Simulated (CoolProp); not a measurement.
The fluid at 293.15 K and 0.206 MPa flows at 21 m/s in a round tube of 10 mm bore and 15 µm roughness, fully developed (64/Re and Nu = 3.66 if laminar; Colebrook and Gnielinski if turbulent). The same conditions are run with several fluids, on thermodynamics alone (safety and materials aside).

Values from CoolProp's reference Helmholtz-energy equation of state of each fluid (R507A: Lemmon 2003; nitrogen: Span 2000; CHF3 (R23): Penoncello 2003; propylene: Lemmon 2013; CH2F2 (R32): Tillner-Roth 1997). Blends and air are pseudo-pure fits.

```json
[
 {"fluid": "R507A", "Reynolds number": "(withheld)", "Darcy friction factor": "0.0231", "pressure drop (Pa/m)": "(withheld)", "heat-transfer coefficient (W/(m² K))": "(withheld)", "mass flow (kg/h)": "51.5"},
 {"fluid": "nitrogen", "Reynolds number": "28300", "Darcy friction factor": "0.0273", "pressure drop (Pa/m)": "1430", "heat-transfer coefficient (W/(m² K))": "200", "mass flow (kg/h)": "14.1"},
 {"fluid": "CHF3 (R23)", "Reynolds number": "86100", "Darcy friction factor": "0.0240", "pressure drop (Pa/m)": "(withheld)", "heat-transfer coefficient (W/(m² K))": "306", "mass flow (kg/h)": "35.7"},
 {"fluid": "propylene", "Reynolds number": "91700", "Darcy friction factor": "(withheld)", "pressure drop (Pa/m)": "1930", "heat-transfer coefficient (W/(m² K))": "(withheld)", "mass flow (kg/h)": "21.8"},
 {"fluid": "CH2F2 (R32)", "Reynolds number": "72200", "Darcy friction factor": "0.0244", "pressure drop (Pa/m)": "2430", "heat-transfer coefficient (W/(m² K))": "266", "mass flow (kg/h)": "26.8"}
]
```

Fill in the missing entries.


- R507A, Reynolds number: 152000
- R507A, pressure drop (Pa/m): 4420
- R507A, heat-transfer coefficient (W/(m² K)): 509
- CHF3 (R23), pressure drop (Pa/m): 3190
- propylene, Darcy friction factor: 0.0239
- propylene, heat-transfer coefficient (W/(m² K)): 396

Transport values come from each fluid's own correlations; those of propylene, CH2F2 (R32) are estimates that may be off by 10 % or more.
